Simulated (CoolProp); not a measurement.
A single-stage vapour-compression cycle with the fluid: evaporating at 318.15 K (dew point), condensing at 374.15 K (bubble point), superheat 8 K, subcooling 0 K, compressor efficiency 0.85, no pressure losses. The same conditions are run with several fluids, on thermodynamics alone (safety and materials aside).

Values from CoolProp's reference Helmholtz-energy equation of state of each fluid (cyclohexane: Zhou 2014; isobutene: Lemmon 2005; methanol: de Reuck 1993; isobutane: Bücker 2006; n-perfluorohexane: Gao 2022; R1234ze(E): Thol 2016).

```json
[
 {"fluid": "cyclohexane", "cooling COP": "3.92", "pressure ratio": "5.98", "discharge temperature (K)": "375.1", "refrigerating effect (kJ/kg)": "?", "volumetric capacity (kJ/m³)": "259"},
 {"fluid": "isobutene", "cooling COP": "3.23", "pressure ratio": "?", "discharge temperature (K)": "379.9", "refrigerating effect (kJ/kg)": "197", "volumetric capacity (kJ/m³)": "?"},
 {"fluid": "methanol", "cooling COP": "4.10", "pressure ratio": "8.18", "discharge temperature (K)": "474.7", "refrigerating effect (kJ/kg)": "998", "volumetric capacity (kJ/m³)": "539"},
 {"fluid": "isobutane", "cooling COP": "2.93", "pressure ratio": "3.35", "discharge temperature (K)": "376.6", "refrigerating effect (kJ/kg)": "161", "volumetric capacity (kJ/m³)": "2400"},
 {"fluid": "n-perfluorohexane", "cooling COP": "2.32", "pressure ratio": "5.53", "discharge temperature (K)": "374.1", "refrigerating effect (kJ/kg)": "31.6", "volumetric capacity (kJ/m³)": "271"},
 {"fluid": "R1234ze(E)", "cooling COP": "2.32", "pressure ratio": "?", "discharge temperature (K)": "384.5", "refrigerating effect (kJ/kg)": "63.3", "volumetric capacity (kJ/m³)": "2810"}
]
```

Problem. What belongs in the gaps?

Solution. 
- cyclohexane, refrigerating effect (kJ/kg): 274
- isobutene, pressure ratio: 3.48
- isobutene, volumetric capacity (kJ/m³): 2480
- R1234ze(E), pressure ratio: 3.52

The compression ends wet for: n-perfluorohexane.
